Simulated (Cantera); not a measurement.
A Cantera script and what it prints.

```python
import numpy as np
import cantera as ct

gas_names = """
    SF6 Mg F
""".split()
cond_names = """
    MgS(s)
""".split()


# ... load() reads the species with a 1 bar reference pressure and builds the phases ...
species = {s.name: s for s in load("nasa_gas.yaml", gas_names) + load("nasa_condensed.yaml", cond_names)}
# Each term lists the table entries of one substance; the one whose range holds T is used.
reactions = {
    'SF6(g) + Mg(g) = MgS + 6 F(g)':
        [(-1, ['SF6']), (-1, ['Mg']), (1, ['MgS(s)']), (6, ['F'])],
}


def pick(names, T):
    return next(species[n] for n in names if species[n].thermo.min_temp <= T <= species[n].thermo.max_temp)


results = []
for label, terms in reactions.items():
    print(label)
    print("     T/K   dH/kJ  dS/(J/K)   dG/kJ   log10 K")
    for T in [1123, 1223, 1323, 1423, 1523, 1623, 1723, 1823, 1923, 2023]:
        used = [(nu, pick(names, T)) for nu, names in terms]
        dH = sum(nu * s.thermo.h(T) for nu, s in used) / 1e6
        dS = sum(nu * s.thermo.s(T) for nu, s in used) / 1e3
        dG = dH - T * dS / 1e3
        logK = -dG * 1e6 / (ct.gas_constant * T * np.log(10))
        results.append((label, T, dH, dS, dG, logK, [s.name for _, s in used]))
        print(f"{T:8g} {dH:8.1f} {dS:8.1f} {dG:8.1f} {logK:8.2f}")
```

Result:

```
SF6(g) + Mg(g) = MgS + 6 F(g)
     T/K   dH/kJ  dS/(J/K)   dG/kJ   log10 K
    1123   1223.3    601.5    547.8   -25.48
    1223   1224.0    602.1    487.6   -20.82
    1323   1224.7    602.7    427.4   -16.87
    1423   1225.3    603.1    367.1   -13.47
    1523   1225.9    603.5    306.7   -10.52
    1623   1226.4    603.8    246.4    -7.93
    1723   1226.9    604.1    186.0    -5.64
    1823   1227.4    604.4    125.5    -3.60
    1923   1227.9    604.7     65.1    -1.77
    2023   1228.3    604.9      4.6    -0.12
```

Cantera with NASA thermochemical tables; ideal gases at 1 bar, condensed phases pure. Condensed species are held in their standard states even where they would react or evaporate.
